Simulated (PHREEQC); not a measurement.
PHREEQC input (Pitzer model, pitzer.dat):

```
SOLUTION 1
  temp 43
  units mmol/kgw
  pH 7 charge
  Cl 4.653
  Sr 2.3
  C(4) 0.0031
  K 0.053
END
```

Output (species under 1e-08 mol/kgw left out):

```
Initial solution 1.

-----------------------------Solution composition------------------------------

	Elements           Molality       Moles

	C(4)              3.100e-06   3.100e-06
	Cl                4.653e-03   4.653e-03
	K                 5.300e-05   5.300e-05
	Sr                2.300e-03   2.300e-03

----------------------------Description of solution----------------------------

                                       pH  =   5.982      Charge balance
                                       pe  =   4.000
    Specific Conductance (µS/cm,  43°C)  = 835
                        Density (g/cm³)  =   0.99135
                               Volume (L)  =   1.00910
                        Activity of water  =   1.000
                 Ionic strength (mol/kgw)  =   6.954e-03
                       Mass of water (kg)  =   1.000e+00
                 Total alkalinity (eq/kg)  =   1.911e-17
                       Total CO2 (mol/kg)  =   3.100e-06
                       Temperature (°C)  =  43.00
                  Electrical balance (eq)  =   5.315e-15
 Percent error, 100*(Cat-|An|)/(Cat+|An|)  =   0.00
                               Iterations  =   9
                         Gamma iterations  =   2
                      Osmotic coefficient  =   0.94449
                         Density of water  =   0.99103
                                  Total H  = 1.110124e+02
                                  Total O  = 5.550622e+01

----------------------------Distribution of species----------------------------

                                                    MacInnes  MacInnes
                                MacInnes       Log       Log       Log    mole V
   Species          Molality    Activity  Molality  Activity     Gamma  cm³/mol

   H+              1.143e-06   1.042e-06    -5.942    -5.982    -0.040      0.00
   OH-             3.771e-08   3.411e-08    -7.424    -7.467    -0.044     -3.71
   H2O             5.551e+01   9.999e-01     1.744    -0.000     0.000     18.18
C(4)          3.100e-06
   CO2             1.995e-06   1.995e-06    -5.700    -5.700    -0.000     35.31
   HCO3-           1.105e-06   1.001e-06    -5.957    -6.000    -0.043     25.69
Cl            4.653e-03
   Cl-             4.653e-03   4.247e-03    -2.332    -2.372    -0.040     18.34
K             5.300e-05
   K+              5.300e-05   4.827e-05    -4.276    -4.316    -0.041      9.51
Sr            2.300e-03
   Sr+2            2.300e-03   1.614e-03    -2.638    -2.792    -0.154    -18.01

------------------------------Saturation indices-------------------------------

  Phase               SI** log IAP   log K(316 K,   1 atm)

  CO2(g)           -4.05     -5.70   -1.65  CO2
  H2O(g)           -1.07     -0.00    1.07  H2O
  Kalicinite      -10.59    -20.53   -9.94  KHCO3
  Sylvite          -7.75     -6.69    1.07  KCl

**For a gas, SI = log10(fugacity). Fugacity = pressure * phi / 1 atm.
  For ideal gases, phi = 1.
```

Precipitation was switched off in this run. Complexes and solids missing from the database can't appear. Away from 25 °C the constants follow the database's enthalpies or fits; those with neither stay at their 25 °C values. Rows of some solids may be left out of the saturation table. The pe isn't typed and stays at its default of 4, so the indices of metals, sulfur and redox gases mean little. Solids whose constants lack an enthalpy keep their 25 °C log K in the table.
